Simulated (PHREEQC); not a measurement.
Part of a PHREEQC output (ion-association model, wateq4f.dat) (species under 1e-09 mol/kgw left out):

```
Initial solution 1.

-----------------------------Solution composition------------------------------

	Elements           Molality       Moles

	As(5)             1.300e-05   1.300e-05
	Fe(2)             6.300e-03   6.300e-03
	S(6)              6.345e-03   6.345e-03

----------------------------Description of solution----------------------------

                                       pH  =   4.141      Charge balance
                                       pe  =   4.000
                        Activity of water  =   1.000
                 Ionic strength (mol/kgw)  =   1.979e-02
                       Mass of water (kg)  =   1.000e+00
                 Total alkalinity (eq/kg)  =  -1.030e-04
                       Temperature (°C)  =  20.00
                  Electrical balance (eq)  =   1.735e-17
 Percent error, 100*(Cat-|An|)/(Cat+|An|)  =   0.00
                               Iterations  =   7
                                  Total H  = 1.110126e+02
                                  Total O  = 5.553165e+01

----------------------------Distribution of species----------------------------

                                               Log       Log       Log    mole V
   Species          Molality    Activity  Molality  Activity     Gamma  cm³/mol

   H+              8.116e-05   7.229e-05    -4.091    -4.141    -0.050      0.00
   H2O             5.551e+01   9.998e-01     1.744    -0.000     0.000     18.05
As(5)         1.300e-05
   H2AsO4-         1.283e-05   1.119e-05    -4.892    -4.951    -0.059     (0)
   H3AsO4          1.530e-07   1.537e-07    -6.815    -6.813     0.002     (0)
   HAsO4-2         1.810e-08   1.047e-08    -7.742    -7.980    -0.238     (0)
Fe(2)         6.300e-03
   Fe+2            4.922e-03   2.946e-03    -2.308    -2.531    -0.223     (0)
   FeSO4           1.377e-03   1.384e-03    -2.861    -2.859     0.002     (0)
   FeHSO4+         7.433e-07   6.484e-07    -6.129    -6.188    -0.059     (0)
   FeOH+           1.007e-08   8.811e-09    -7.997    -8.055    -0.058     (0)
S(6)          6.345e-03
   SO4-2           4.946e-03   2.898e-03    -2.306    -2.538    -0.232     (0)
   FeSO4           1.377e-03   1.384e-03    -2.861    -2.859     0.002     (0)
   HSO4-           2.097e-05   1.831e-05    -4.678    -4.737    -0.059     (0)
   FeHSO4+         7.433e-07   6.484e-07    -6.129    -6.188    -0.059     (0)

------------------------------Saturation indices-------------------------------

  Phase               SI** log IAP   log K(293 K,   1 atm)

  As2O5(cr)       -21.95    -13.63    8.32  As2O5
  H2(g)           -16.28    -19.41   -3.13  H2
  H2O(g)           -1.64     -0.00    1.64  H2O
  Melanterite      -2.80     -5.07   -2.27  FeSO4:7H2O
  O2(g)           -52.35    -55.20   -2.85  O2

**For a gas, SI = log10(fugacity). Fugacity = pressure * phi / 1 atm.
  For ideal gases, phi = 1.
```

Problem. What share of the Fe does its main species hold, and what mean charge does dissolved Fe carry?

Solution. Fe+2 holds 78 % of the Fe; over all its species the charge per Fe is 1.56.

Precipitation was switched off in this run. Complexes and solids missing from the database can't appear. Rows of some solids may be left out of the saturation table. The pe isn't typed and stays at its default of 4, so the indices of metals, sulfur and redox gases mean little.
